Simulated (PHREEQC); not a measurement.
Acid mine or pickling water: an equilibrium model

A made-up water analysis in mg/L, 45 °C, pH 3.83, pe 10.3:

```csv
constituent,mg/L
Na,53.1
K,23.8
Ca,85.1
Mg,144
Cl,101
S(6) as SO4,770
O(0) (dissolved oxygen),6.53
Cu(2),0.6
N(5) as NO3,11.2
Mn(2),1.02
Sr,16.4
Pb,13.4
```

Valence states are taken as typed.

All values are PHREEQC results (ion-association model, phreeqc.dat), not measurements.

Each row changes one thing in this solution. This is a speciation only: nothing precipitates in the calculation.

```tsv
case	ionic strength (mol/kgw)	SO4-2 (mol/kgw)	Mg+2 (mol/kgw)	Ca+2 (mol/kgw)	Sr+2 (mol/kgw)	HSO4- (mol/kgw)	SI of Anglesite (PbSO4)	SI of Gypsum (CaSO4:2H2O)
as made	0.0244	0.00511	0.00373	0.00162	0.000137	7.48e-5	+0.38	-1.00
Ca from 85.1 to 255 mg/L	0.0310	0.00464	0.00402	0.00509	0.000144	6.50e-5	+0.33	-0.59
temperature from 45 to 75 °C at the same typed pH	0.0217	0.00438	0.00309	0.00161	0.000132	0.000142	+0.20	-0.96
```

Species that the database lacks are ignored. Some of these states are supersaturated (in Anglesite, Celestite, for instance). Constants without temperature data keep their 25 °C values here.
